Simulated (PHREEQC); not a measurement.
0.015 mol of Quartz (SiO2) reacts with 1 kg of water at 60 °C by the database's rate law, with 0.57 m² per mol, salt factor 1. Oxygen is held at 0.21 atm. The system is closed to CO2. Nothing may precipitate in this run.

Base run: PHREEQC, ion-association model, phreeqc.dat. Each further column changes one thing. The table gives dissolved Si (mol/kgw).

```tsv
time (s)	base	surface area ten times larger	temperature from 60 to 75 °C
437500	3.44e-9	3.44e-8	1.40e-8
1310000	1.03e-8	1.03e-7	4.19e-8
1750000	1.38e-8	1.38e-7	5.59e-8
2620000	2.07e-8	2.07e-7	8.38e-8
3500000	2.76e-8	2.75e-7	1.12e-7
3940000	3.10e-8	3.10e-7	1.26e-7
4810000	3.79e-8	3.79e-7	1.54e-7
5690000	4.48e-8	4.47e-7	1.82e-7
6120000	4.82e-8	4.82e-7	1.95e-7
7000000	5.51e-8	5.51e-7	2.23e-7
```

At this temperature some constants are extrapolated from 25 °C, and those without enthalpy data are left unchanged.
